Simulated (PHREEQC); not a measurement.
Model water analysis in mg/L, 74 °C, pH 2.21, pe 12.4:

```tsv
constituent	mg/L
Na	55.4
K	0.349
Ca	32.5
Mg	28.8
Cl	28.1
S(6) as SO4	927
Cu(2)	5.61
Ba	0.248
Zn	11
```

Na is adjusted to close the charge balance.
Valence states are taken as typed.

Model: ion-association model, phreeqc.dat, run in PHREEQC.

Q: Give the saturation index SI = log(IAP/K) of Gypsum (CaSO4:2H2O), Barite (BaSO4), before anything precipitates. Which could form?

A: Gypsum -1.42; Barite +0.65. Supersaturated: Barite. (pH 2.21.)

At this temperature some constants are extrapolated from 25 °C, and those without enthalpy data are left unchanged.
